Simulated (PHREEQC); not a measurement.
PHREEQC input (ion-association model, wateq4f.dat):

```
SOLUTION_MASTER_SPECIES
  Tma  Tma+  0  Tma  74.145  # tetramethylammonium, taken as a free cation
SOLUTION_SPECIES
  Tma+ = Tma+
    -log_k 0
    -gamma 4.0 0
  PO4-3 + 3H+ = H3PO4  # constants of phreeqc.dat
    -log_k 21.721
    -delta_h -10.1 kJ
SOLUTION 1
  temp 20
  units mol/kgw
  pH 7 charge
  F 0.0246
  Tma 0.0016
  P 0.011
  C(4) 1 CO2(g) -2
END
```

Output (species under 1e-10 mol/kgw left out):

```
Initial solution 1.

-----------------------------Solution composition------------------------------

	Elements           Molality       Moles

	C(4)              3.911e-04   3.911e-04  Equilibrium with CO2(g)
	F                 2.460e-02   2.460e-02
	P                 1.100e-02   1.100e-02
	Tma               1.600e-03   1.600e-03

----------------------------Description of solution----------------------------

                                       pH  =   2.189      Charge balance
                                       pe  =   4.000
                        Activity of water  =   0.999
                 Ionic strength (mol/kgw)  =   8.652e-03
                       Mass of water (kg)  =   1.000e+00
                 Total alkalinity (eq/kg)  =  -3.400e-02
                       Total CO2 (mol/kg)  =   3.911e-04
                       Temperature (°C)  =  20.00
                  Electrical balance (eq)  =   6.310e-17
 Percent error, 100*(Cat-|An|)/(Cat+|An|)  =   0.00
                               Iterations  =  14
                                  Total H  = 1.110684e+02
                                  Total O  = 5.555100e+01

----------------------------Distribution of species----------------------------

                                               Log       Log       Log    mole V
   Species          Molality    Activity  Molality  Activity     Gamma  cm³/mol

   H+              7.051e-03   6.477e-03    -2.152    -2.189    -0.037      0.00
   H2O             5.551e+01   9.993e-01     1.744    -0.000     0.000     18.05
C(4)          3.911e-04
   CO2             3.911e-04   3.919e-04    -3.408    -3.407     0.001     (0)
   HCO3-           2.754e-08   2.509e-08    -7.560    -7.600    -0.040     (0)
F             2.460e-02
   HF              1.947e-02   1.951e-02    -1.711    -1.710     0.001     (0)
   F-              2.421e-03   2.195e-03    -2.616    -2.659    -0.043     (0)
   H2F2            1.182e-03   1.185e-03    -2.927    -2.926     0.001     (0)
   HF2-            1.737e-04   1.575e-04    -3.760    -3.803    -0.043     (0)
P             1.100e-02
   H2PO4-          6.057e-03   5.519e-03    -2.218    -2.258    -0.040     (0)
   H3PO4           4.943e-03   4.953e-03    -2.306    -2.305     0.001     (0)
   HPO4-2          7.488e-08   5.142e-08    -7.126    -7.289    -0.163     (0)
Tma           1.600e-03
   Tma+            1.600e-03   1.453e-03    -2.796    -2.838    -0.042     (0)

------------------------------Saturation indices-------------------------------

  Phase               SI** log IAP   log K(293 K,   1 atm)

  CO2(g)           -2.00     -3.41   -1.41  CO2
  H2(g)           -12.38    -15.51   -3.13  H2
  H2O(g)           -1.64     -0.00    1.64  H2O
  O2(g)           -60.16    -63.01   -2.85  O2

**For a gas, SI = log10(fugacity). Fugacity = pressure * phi / 1 atm.
  For ideal gases, phi = 1.
```

This is a speciation only: nothing precipitates in the calculation. (CH3)4N+ isn't in the database: it is added as a free cation with an ion size of 4 Å. wateq4f.dat counts part of the HF as a dimer, H2F2, which phreeqc.dat doesn't know; its constant is uncertain. H3PO4, which wateq4f.dat lacks, is added to it with the constant of phreeqc.dat. Rows of some solids may be left out of the saturation table. The pe isn't typed and stays at its default of 4, so the indices of metals, sulfur and redox gases mean little.
